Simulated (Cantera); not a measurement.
A Cantera script and what it prints.

```python
import numpy as np
import cantera as ct

gas_names = """
    O2 N2
""".split()
cond_names = """
    Zr(b) ZrN(s) ZrO2(a)
""".split()


# ... load() reads the species with a 1 bar reference pressure and builds the phases ...
species = {s.name: s for s in load("nasa_gas.yaml", gas_names) + load("nasa_condensed.yaml", cond_names)}
T = 1475
g = {n: (s.thermo.h(T) - T * s.thermo.s(T)) / (ct.gas_constant * T * np.log(10)) for n, s in species.items()}
valid = cond_names  # the entries whose range holds T


def stable(la, lb):
    # potentials (over RT ln 10) of the two non-metals from log10 p(O2) and log10 p(N2) in bar
    mu = {}
    mu["O"] = (g["O2"] + la) / 2
    mu["N"] = (g["N2"] + lb) / 2
    cost = {}
    for n in valid:
        c = species[n].composition
        cost[n] = (g[n] - sum(c.get(e, 0) * m for e, m in mu.items())) / c["Zr"]
    return min(cost, key=cost.get)


results = []
for lb in [0, -0.9, -1.8, -2.8, -3.7, -4.6, -5.5, -6.4, -7.3, -8.2, -9.2, -10.1, -11]:
    row = [stable(la, lb) for la in [-29, -27.7, -26.5, -25.2, -24, -22.7, -21.4, -20.2, -18.9, -17.7, -16.4, -15.1, -13.9, -12.6, -11.3, -10.1, -8.8, -7.6, -6.3, -5, -3.8, -2.5, -1.3, 0]]
    results.append(row)
    print(f"{lb:6.1f}  " + " ".join(f"{valid.index(n):x}" for n in row))
print("key: " + ", ".join(f"{i:x} {n}" for i, n in enumerate(valid)))
```

It prints:

```
   0.0  1 1 1 1 1 1 1 2 2 2 2 2 2 2 2 2 2 2 2 2 2 2 2 2
  -0.9  1 1 1 1 1 1 2 2 2 2 2 2 2 2 2 2 2 2 2 2 2 2 2 2
  -1.8  1 1 1 1 1 1 2 2 2 2 2 2 2 2 2 2 2 2 2 2 2 2 2 2
  -2.8  1 1 1 1 1 1 2 2 2 2 2 2 2 2 2 2 2 2 2 2 2 2 2 2
  -3.7  1 1 1 1 1 2 2 2 2 2 2 2 2 2 2 2 2 2 2 2 2 2 2 2
  -4.6  1 1 1 1 1 2 2 2 2 2 2 2 2 2 2 2 2 2 2 2 2 2 2 2
  -5.5  1 1 1 1 1 2 2 2 2 2 2 2 2 2 2 2 2 2 2 2 2 2 2 2
  -6.4  1 1 1 1 2 2 2 2 2 2 2 2 2 2 2 2 2 2 2 2 2 2 2 2
  -7.3  1 1 1 1 2 2 2 2 2 2 2 2 2 2 2 2 2 2 2 2 2 2 2 2
  -8.2  1 1 1 1 2 2 2 2 2 2 2 2 2 2 2 2 2 2 2 2 2 2 2 2
  -9.2  1 1 1 2 2 2 2 2 2 2 2 2 2 2 2 2 2 2 2 2 2 2 2 2
 -10.1  1 1 1 2 2 2 2 2 2 2 2 2 2 2 2 2 2 2 2 2 2 2 2 2
 -11.0  1 1 1 2 2 2 2 2 2 2 2 2 2 2 2 2 2 2 2 2 2 2 2 2
key: 0 Zr(b), 1 ZrN(s), 2 ZrO2(a)
```

Cantera with NASA thermochemical tables; ideal gases at 1 bar, condensed phases pure. ZrN: taken at fixed stoichiometry.
